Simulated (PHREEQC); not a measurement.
Part of a PHREEQC output (ion-association model, wateq4f.dat) (species under 1e-09 mol/kgw left out):

```
Initial solution 1.

-----------------------------Solution composition------------------------------

	Elements           Molality       Moles

	B                 1.200e-04   1.200e-04
	Cl                1.600e-02   1.600e-02
	Cu(2)             3.900e-03   3.900e-03
	S(6)              3.900e-03   3.900e-03

----------------------------Description of solution----------------------------

                                       pH  =   1.893      Charge balance
                                       pe  =   4.000
                        Activity of water  =   0.999
                 Ionic strength (mol/kgw)  =   2.690e-02
                       Mass of water (kg)  =   1.000e+00
                 Total alkalinity (eq/kg)  =  -1.600e-02
                       Temperature (°C)  =  20.00
                  Electrical balance (eq)  =   1.058e-16
 Percent error, 100*(Cat-|An|)/(Cat+|An|)  =   0.00
                               Iterations  =   9
                                  Total H  = 1.110288e+02
                                  Total O  = 5.552218e+01

----------------------------Distribution of species----------------------------

                                               Log       Log       Log    mole V
   Species          Molality    Activity  Molality  Activity     Gamma  cm³/mol

   H+              1.455e-02   1.279e-02    -1.837    -1.893    -0.056      0.00
   H2O             5.551e+01   9.994e-01     1.744    -0.000     0.000     18.05
B             1.200e-04
   H3BO3           1.200e-04   1.207e-04    -3.921    -3.918     0.003     (0)
Cl            1.600e-02
   Cl-             1.594e-02   1.358e-02    -1.798    -1.867    -0.069     (0)
   CuCl+           6.397e-05   5.466e-05    -4.194    -4.262    -0.068     (0)
   CuCl2           3.750e-07   3.774e-07    -6.426    -6.423     0.003     (0)
Cu(2)         3.900e-03
   Cu+2            3.418e-03   1.918e-03    -2.466    -2.717    -0.251     (0)
   CuSO4           4.175e-04   4.201e-04    -3.379    -3.377     0.003     (0)
   CuCl+           6.397e-05   5.466e-05    -4.194    -4.262    -0.068     (0)
   CuCl2           3.750e-07   3.774e-07    -6.426    -6.423     0.003     (0)
   CuOH+           1.753e-09   1.498e-09    -8.756    -8.824    -0.068     (0)
S(6)          3.900e-03
   SO4-2           2.034e-03   1.111e-03    -2.692    -2.954    -0.263     (0)
   HSO4-           1.448e-03   1.242e-03    -2.839    -2.906    -0.067     (0)
   CuSO4           4.175e-04   4.201e-04    -3.379    -3.377     0.003     (0)

------------------------------Saturation indices-------------------------------

  Phase               SI** log IAP   log K(293 K,   1 atm)

  Antlerite       -11.82     -3.53    8.29  Cu3(OH)4SO4
  Atacamite        -9.20     -1.62    7.57  Cu2(OH)3Cl
  Brochantite     -17.81     -2.47   15.34  Cu4(OH)6SO4
  Chalcanthite     -3.01     -5.67   -2.66  CuSO4:5H2O
  Cu(OH)2          -7.76      1.07    8.83  Cu(OH)2
  CuOCuSO4        -16.58     -4.60   11.97  CuO:CuSO4
  CuSO4            -8.91     -5.67    3.24  CuSO4
  H2(g)           -11.79    -14.91   -3.13  H2
  H2O(g)           -1.64     -0.00    1.64  H2O
  Langite         -19.75     -2.47   17.29  Cu4(OH)6SO4:H2O
  Melanothallite  -10.34     -6.45    3.88  CuCl2
  O2(g)           -61.34    -64.19   -2.85  O2
  Tenorite         -6.74      1.07    7.81  CuO

**For a gas, SI = log10(fugacity). Fugacity = pressure * phi / 1 atm.
  For ideal gases, phi = 1.
```

Task: What share of the S does its main species hold, and what mean charge does dissolved S carry?

Result: SO4-2 holds 52 % of the S; over all its species the charge per S is -1.41.

Precipitation was switched off in this run. Rows of some solids may be left out of the saturation table. The pe isn't typed and stays at its default of 4, so the indices of metals, sulfur and redox gases mean little.
